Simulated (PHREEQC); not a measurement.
Part of a PHREEQC output (ion-association model, phreeqc.dat) (species under 1e-09 mol/kgw left out):

```
Initial solution 1.

-----------------------------Solution composition------------------------------

	Elements           Molality       Moles

	Ca                1.238e-03   1.238e-03
	Cl                1.752e-03   1.752e-03
	Fe(3)             7.684e-05   7.684e-05
	K                 6.677e-05   6.677e-05
	Mg                4.444e-04   4.444e-04
	Na                1.697e-03   1.697e-03
	O(0)              5.383e-05   5.383e-05
	S(6)              1.999e-03   1.999e-03
	Zn                1.322e-06   1.322e-06

----------------------------Description of solution----------------------------

                                       pH  =   3.880
                                       pe  =  10.600
    Specific Conductance (µS/cm,  88°C)  = 1682
                        Density (g/cm³)  =   0.96696
                               Volume (L)  =   1.03454
                        Activity of water  =   1.000
                 Ionic strength (mol/kgw)  =   7.666e-03
                       Mass of water (kg)  =   1.000e+00
                 Total alkalinity (eq/kg)  =  -2.260e-04
                       Temperature (°C)  =  88.00
                  Electrical balance (eq)  =  -3.170e-04
 Percent error, 100*(Cat-|An|)/(Cat+|An|)  =  -3.31
                               Iterations  =   6
                                  Total H  = 1.110128e+02
                                  Total O  = 5.551442e+01

---------------------------------Redox couples---------------------------------

	Redox couple             pe  Eh (volts)

	O(-2)/O(0)          12.1890      0.8734

----------------------------Distribution of species----------------------------

                                               Log       Log       Log    mole V
   Species          Molality    Activity  Molality  Activity     Gamma  cm³/mol

   H+              1.446e-04   1.318e-04    -3.840    -3.880    -0.040      0.00
   OH-             3.062e-09   2.753e-09    -8.514    -8.560    -0.046     -4.98
   H2O             5.551e+01   9.999e-01     1.744    -0.000     0.000     18.64
Ca            1.238e-03
   Ca+2            1.049e-03   6.988e-04    -2.979    -3.156    -0.176    -18.91
   CaSO4           1.887e-04   1.891e-04    -3.724    -3.723     0.001      8.74
   CaHSO4+         6.361e-07   5.728e-07    -6.196    -6.242    -0.046     (0)
Cl            1.752e-03
   Cl-             1.752e-03   1.577e-03    -2.756    -2.802    -0.046     17.04
   ZnCl+           3.224e-08   2.903e-08    -7.492    -7.537    -0.046     18.48
   FeCl+2          1.261e-09   8.380e-10    -8.899    -9.077    -0.178     (0)
Fe(3)         7.684e-05
   Fe(OH)2+        7.076e-05   6.396e-05    -4.150    -4.194    -0.044     (0)
   FeOH+2          5.331e-06   3.542e-06    -5.273    -5.451    -0.178     (0)
   Fe(OH)3         6.020e-07   6.031e-07    -6.220    -6.220     0.001     (0)
   FeSO4+          1.339e-07   1.209e-07    -6.873    -6.918    -0.044     (0)
   Fe+3            7.789e-09   3.385e-09    -8.109    -8.470    -0.362     (0)
   Fe(SO4)2-       3.706e-09   3.337e-09    -8.431    -8.477    -0.046     (0)
   FeCl+2          1.261e-09   8.380e-10    -8.899    -9.077    -0.178     (0)
K             6.677e-05
   K+              6.560e-05   5.900e-05    -4.183    -4.229    -0.046     10.06
   KSO4-           1.171e-06   1.058e-06    -5.932    -5.975    -0.044     33.72
Mg            4.444e-04
   Mg+2            2.749e-04   1.842e-04    -3.561    -3.735    -0.174    -24.26
   MgSO4           1.695e-04   1.698e-04    -3.771    -3.770     0.001      7.09
Na            1.697e-03
   Na+             1.685e-03   1.520e-03    -2.773    -2.818    -0.045      0.27
   NaSO4-          1.207e-05   1.091e-05    -4.918    -4.962    -0.044      8.38
O(0)          5.383e-05
   O2              2.692e-05   2.696e-05    -4.570    -4.569     0.001     33.47
S(6)          1.999e-03
   SO4-2           1.551e-03   1.030e-03    -2.809    -2.987    -0.178     14.60
   CaSO4           1.887e-04   1.891e-04    -3.724    -3.723     0.001      8.74
   MgSO4           1.695e-04   1.698e-04    -3.771    -3.770     0.001      7.09
   HSO4-           7.571e-05   6.818e-05    -4.121    -4.166    -0.046     41.20
   NaSO4-          1.207e-05   1.091e-05    -4.918    -4.962    -0.044      8.38
   KSO4-           1.171e-06   1.058e-06    -5.932    -5.975    -0.044     33.72
   CaHSO4+         6.361e-07   5.728e-07    -6.196    -6.242    -0.046     (0)
   ZnSO4           2.484e-07   2.488e-07    -6.605    -6.604     0.001     16.41
   FeSO4+          1.339e-07   1.209e-07    -6.873    -6.918    -0.044     (0)
   Fe(SO4)2-       3.706e-09   3.337e-09    -8.431    -8.477    -0.046     (0)
   Zn(SO4)2-2      2.123e-09   1.396e-09    -8.673    -8.855    -0.182     15.15
Zn            1.322e-06
   Zn+2            1.039e-06   6.904e-07    -5.983    -6.161    -0.178    -28.95
   ZnSO4           2.484e-07   2.488e-07    -6.605    -6.604     0.001     16.41
   ZnCl+           3.224e-08   2.903e-08    -7.492    -7.537    -0.046     18.48
   Zn(SO4)2-2      2.123e-09   1.396e-09    -8.673    -8.855    -0.182     15.15

------------------------------Saturation indices-------------------------------

  Phase               SI** log IAP   log K(361 K,   1 atm)

  Fe(OH)3(a)       -1.72      3.17    4.89  Fe(OH)3
  Goethite          6.02      3.17   -2.85  FeOOH
  Gypsum           -1.36     -6.14   -4.78  CaSO4:2H2O
  H2(g)           -29.22    -32.33   -3.12  H2
  H2O(g)           -0.20     -0.00    0.20  H2O
  Halite           -7.23     -5.62    1.61  NaCl
  Hematite         14.29      6.34   -7.95  Fe2O3
  Jarosite-K        0.87    -12.34  -13.21  KFe3(SO4)2(OH)6
  O2(g)            -1.46     -4.57   -3.11  O2
  Sylvite          -8.19     -7.03    1.16  KCl
  Zn(OH)2(e)       -9.90      1.60   11.50  Zn(OH)2

**For a gas, SI = log10(fugacity). Fugacity = pressure * phi / 1 atm.
  For ideal gases, phi = 1.
```

Problem. What share of the K does its main species hold, and what mean charge does dissolved K carry?

Solution. K+ holds 98 % of the K; over all its species the charge per K is 0.96.

No solid was allowed to form. The solution is supersaturated, for example in Jarosite-K, Hematite (slow to form), so a real one may precipitate; this is no full list. Species that the database lacks are ignored. Constants without temperature data keep their 25 °C values here. Rows of some solids may be left out of the saturation table. Solids whose constants lack an enthalpy keep their 25 °C log K in the table.
